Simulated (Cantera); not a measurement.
An isothermal, constant-pressure homogeneous reactor starts with C2H6 : O2 : N2 : H2 = 0.005 : 0.027 : 1 : 0.081 (molar parts), equivalence ratio 2.1, at 925 K and 1.00 atm.

Computed with Cantera and GRI-Mech 3.0 (53 species, 325 reactions). Below about 1000 K GRI-Mech 3.0 lacks low-temperature oxidation paths. Below about 950 K walls govern HO2 and H2O2 in real vessels. The temperature is held fixed by assumption; the heat of reaction is taken as removed at once.

Question: Predict: x(C2H6) at 10.0 s; x(O2) at 10.0 s; x(CH2CO) at 10.0 s; x(CH3) at 10.0 s; x(H2O) at 10.0 s.

Answer: 
```
Quantity                                             Result
------------------  ---------------------------------------
x(C2H6) at 10.0 s   0.000118 (gas-phase equilibrium <1e-12)
x(O2) at 10.0 s     0.000564 (gas-phase equilibrium <1e-12)
x(CH2CO) at 10.0 s   3.76e-6 (gas-phase equilibrium <1e-12)
x(CH3) at 10.0 s     4.94e-8 (gas-phase equilibrium <1e-12)
x(H2O) at 10.0 s      0.0396 (gas-phase equilibrium 0.0346)
```
